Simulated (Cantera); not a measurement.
**Reactions in the system Cl-N-O-Ti**

Cantera with NASA thermochemical tables; ideal gases at 1 bar, condensed phases pure. Values are per mole of reaction as written; species without (g) are pure solids or liquids, kept so even where they would boil at 1 bar.

3 Cl2(g) + Ti3O5 + 5 N(g) = 3 TiCl2 + 5 NO(g)

```
T (K)  ΔH° (kJ)  ΔS° (J/K)  ΔG° (kJ)  log10 K
-----  --------  ---------  --------  -------
300      -994.3     -249.4    -919.5   160.09
525     -1011.3     -288.0    -860.1    85.58
575     -1012.0     -289.2    -845.7    76.82
625     -1012.5     -290.1    -831.2    69.47
675     -1013.0     -290.8    -816.7    63.20
725     -1013.4     -291.4    -802.1    57.79
775     -1013.7     -291.8    -787.6    53.08
825     -1013.9     -292.0    -773.0    48.94
875     -1014.0     -292.2    -758.4    45.27
925     -1014.0     -292.2    -743.7    42.00
975     -1014.0     -292.2    -729.1    39.06
```
